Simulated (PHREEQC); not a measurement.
**Spent oxide etchant**

Consider water at 20 °C and 500 atm with 15 mmol/kgw HF, 3.4 mmol/kgw H2SiF6 and 15 mmol/kgw HCl. Closed to the air; pH follows from the charge balance.

The numbers come from PHREEQC with the ion-association model, phreeqc.dat.

Question: Give the saturation index SI = log(IAP/K) of Quartz (SiO2), Chalcedony (SiO2), before anything precipitates. Which could form?

Answer: Quartz -2.77; Chalcedony -3.22. All of them are undersaturated. (pH 1.70.)

Under pressure, the constants of complexes without a molar volume in the database are unreliable. SiF6-2 is the database's only silicon fluoride.
